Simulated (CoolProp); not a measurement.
The fluid at 245.03 K and 0.786 MPa is throttled through a valve to 0.538 MPa with no heat exchange. The same conditions are run with several fluids, on thermodynamics alone (safety and materials aside).

Model: reference Helmholtz-energy equation of state of each fluid (R134a: Tillner-Roth 1994; 1-butene: Lemmon 2005; R1123: Akasaka 2020; R125: Lemmon 2005; dimethyl ether: Wu 2011), in CoolProp.

```json
[
 {"fluid": "R134a", "temperature change (K)": "+0.1", "final density (kg/m³)": "?"},
 {"fluid": "1-butene", "temperature change (K)": "+0.1", "final density (kg/m³)": "?"},
 {"fluid": "R1123", "temperature change (K)": "+0.0", "final density (kg/m³)": "?"},
 {"fluid": "R125", "temperature change (K)": "+0.0", "final density (kg/m³)": "?"},
 {"fluid": "dimethyl ether", "temperature change (K)": "+0.1", "final density (kg/m³)": "?"}
]
```

Fill in the missing entries.


- R134a, final density (kg/m³): 1380
- 1-butene, final density (kg/m³): 650
- R1123, final density (kg/m³): 1230
- R125, final density (kg/m³): 1440
- dimethyl ether, final density (kg/m³): 740
